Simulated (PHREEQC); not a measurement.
PHREEQC input (ion-association model, phreeqc.dat):

```
SOLUTION 1
  temp 5
  units mol/kgw
  pH 7 charge
  C(4) 0.082
  K 0.1678
  N(5) 0.0038
END
```

Output (species under 1e-10 mol/kgw left out):

```
Initial solution 1.

-----------------------------Solution composition------------------------------

	Elements           Molality       Moles

	C(4)              8.200e-02   8.200e-02
	K                 1.678e-01   1.678e-01
	N(5)              3.800e-03   3.800e-03

----------------------------Description of solution----------------------------

                                       pH  =  11.820      Charge balance
                                       pe  =   4.000
    Specific Conductance (µS/cm,   5°C)  = 10033
                        Density (g/cm³)  =   1.01068
                               Volume (L)  =   1.00105
                        Activity of water  =   0.996
                 Ionic strength (mol/kgw)  =   2.480e-01
                       Mass of water (kg)  =   1.000e+00
                 Total alkalinity (eq/kg)  =   1.640e-01
                       Total CO2 (mol/kg)  =   8.200e-02
                       Temperature (°C)  =   5.00
                  Electrical balance (eq)  =  -4.347e-12
 Percent error, 100*(Cat-|An|)/(Cat+|An|)  =  -0.00
                               Iterations  =   9
                                  Total H  = 1.110160e+02
                                  Total O  = 5.576538e+01

----------------------------Distribution of species----------------------------

                                               Log       Log       Log    mole V
   Species          Molality    Activity  Molality  Activity     Gamma  cm³/mol

   OH-             1.759e-03   1.225e-03    -2.755    -2.912    -0.157     -4.88
   H2O             5.551e+01   9.957e-01     1.744    -0.002     0.000     18.02
C(4)          8.200e-02
   CO3-2           8.024e-02   2.395e-02    -1.096    -1.621    -0.525     -6.73
   HCO3-           1.759e-03   1.300e-03    -2.755    -2.886    -0.131     23.49
   CO2             6.133e-09   6.494e-09    -8.212    -8.187     0.025     33.37
K             1.678e-01
   K+              1.678e-01   1.179e-01    -0.775    -0.929    -0.153      8.47
N(5)          3.800e-03
   NO3-            3.800e-03   2.595e-03    -2.420    -2.586    -0.166     27.23

------------------------------Saturation indices-------------------------------

  Phase               SI** log IAP   log K(278 K,   1 atm)

  CO2(g)           -7.00     -8.19   -1.19  CO2
  H2(g)           -31.66    -34.70   -3.03  H2
  H2O(g)           -2.06     -0.00    2.06  H2O
  O2(g)           -27.19    -29.91   -2.71  O2

**For a gas, SI = log10(fugacity). Fugacity = pressure * phi / 1 atm.
  For ideal gases, phi = 1.
```

No solid was allowed to form. Away from 25 °C the constants follow the database's enthalpies or fits; those with neither stay at their 25 °C values. Rows of some solids may be left out of the saturation table. The pe isn't typed and stays at its default of 4, so the indices of metals, sulfur and redox gases mean little. Solids whose constants lack an enthalpy keep their 25 °C log K in the table.
